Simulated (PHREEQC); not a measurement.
Part of a PHREEQC output (ion-association model, phreeqc.dat) (species under 1e-09 mol/kgw left out):

```
Initial solution 1.

-----------------------------Solution composition------------------------------

	Elements           Molality       Moles

	Cl                2.400e-01   2.400e-01
	Fe(3)             2.600e-02   2.600e-02
	Li                1.160e-03   1.160e-03
	S(6)              3.958e-02   3.958e-02

----------------------------Description of solution----------------------------

                                       pH  =   0.780      Charge balance
                                       pe  =   4.000
    Specific Conductance (µS/cm,  20°C)  = 62991
                        Density (g/cm³)  =   1.00702
                               Volume (L)  =   1.00695
                        Activity of water  =   0.992
                 Ionic strength (mol/kgw)  =   2.888e-01
                       Mass of water (kg)  =   1.000e+00
                 Total alkalinity (eq/kg)  =  -2.920e-01
                       Temperature (°C)  =  20.00
                  Electrical balance (eq)  =   4.090e-15
 Percent error, 100*(Cat-|An|)/(Cat+|An|)  =   0.00
                               Iterations  =  13
                                  Total H  = 1.112525e+02
                                  Total O  = 5.566458e+01

----------------------------Distribution of species----------------------------

                                               Log       Log       Log    mole V
   Species          Molality    Activity  Molality  Activity     Gamma  cm³/mol

   H+              2.114e-01   1.660e-01    -0.675    -0.780    -0.105      0.00
   H2O             5.551e+01   9.916e-01     1.744    -0.004     0.000     18.05
Cl            2.400e-01
   Cl-             2.293e-01   1.583e-01    -0.640    -0.800    -0.161     18.36
   FeCl+2          6.586e-03   1.740e-03    -2.181    -2.759    -0.578     (0)
   FeCl2+          2.016e-03   1.446e-03    -2.695    -2.840    -0.145     (0)
   FeCl3           2.141e-05   2.289e-05    -4.669    -4.640     0.029     (0)
Fe(3)         2.600e-02
   FeHSO4+2        6.992e-03   2.054e-03    -2.155    -2.687    -0.532     (0)
   FeCl+2          6.586e-03   1.740e-03    -2.181    -2.759    -0.578     (0)
   FeSO4+          6.411e-03   4.596e-03    -2.193    -2.338    -0.145     (0)
   Fe+3            3.778e-03   4.275e-04    -2.423    -3.369    -0.946     (0)
   FeCl2+          2.016e-03   1.446e-03    -2.695    -2.840    -0.145     (0)
   Fe(SO4)2-       1.469e-04   1.082e-04    -3.833    -3.966    -0.133     (0)
   FeOH+2          4.628e-05   1.223e-05    -4.335    -4.913    -0.578     (0)
   FeCl3           2.141e-05   2.289e-05    -4.669    -4.640     0.029     (0)
   Fe2(OH)2+4      6.657e-07   4.963e-09    -6.177    -8.304    -2.128     (0)
   Fe(OH)2+        2.749e-08   1.994e-08    -7.561    -7.700    -0.139     (0)
Li            1.160e-03
   Li+             1.154e-03   8.515e-04    -2.938    -3.070    -0.132     -0.82
   LiSO4-          5.688e-06   4.078e-06    -5.245    -5.390    -0.145     (0)
S(6)          3.958e-02
   HSO4-           2.161e-02   1.591e-02    -1.665    -1.798    -0.133     40.34
   FeHSO4+2        6.992e-03   2.054e-03    -2.155    -2.687    -0.532     (0)
   FeSO4+          6.411e-03   4.596e-03    -2.193    -2.338    -0.145     (0)
   SO4-2           4.266e-03   1.097e-03    -2.370    -2.960    -0.590     15.62
   Fe(SO4)2-       1.469e-04   1.082e-04    -3.833    -3.966    -0.133     (0)
   LiSO4-          5.688e-06   4.078e-06    -5.245    -5.390    -0.145     (0)

------------------------------Saturation indices-------------------------------

  Phase               SI** log IAP   log K(293 K,   1 atm)

  Fe(OH)3(a)       -5.93     -1.04    4.89  Fe(OH)3
  Goethite         -0.22     -1.04   -0.82  FeOOH
  H2(g)            -9.60    -12.69   -3.09  H2
  H2O(g)           -1.64     -0.00    1.63  H2O
  Hematite          1.55     -2.07   -3.62  Fe2O3
  O2(g)           -65.80    -68.65   -2.85  O2

**For a gas, SI = log10(fugacity). Fugacity = pressure * phi / 1 atm.
  For ideal gases, phi = 1.
```

### Question
What share of the S does its main species hold, and what mean charge does dissolved S carry?

### Answer
HSO4- holds 55 % of the S; over all its species the charge per S is -0.25.

No solid was allowed to form. Examples of supersaturated solids here: Hematite (slow to form). Others may be too. Species that the database lacks are ignored. Rows of some solids may be left out of the saturation table. The pe isn't typed and stays at its default of 4, so the indices of metals, sulfur and redox gases mean little. The printed conductance leaves out ions that have no diffusion coefficient in the database.
